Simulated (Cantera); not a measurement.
Standard-state values (1 bar) from the NASA 1993 polynomials, evaluated with Cantera. Values are per mole of reaction as written; species without (g) are pure solids or liquids, kept so even where they would boil at 1 bar.

**Question.** Between 300 and 1498 K, where is each reaction favourable under standard conditions?
- NH3(g) + 3 NO(g) + 4 Cr ⇌ 3 OH(g) + 4 CrN

**Answer.** 
- NH3(g) + 3 NO(g) + 4 Cr ⇌ 3 OH(g) + 4 CrN: ΔG° is -513 kJ at 300 K and -304 kJ at 1498 K; it stays negative (K > 1). ΔH° is -550 kJ and ΔS° -164 J/K at 1498 K.
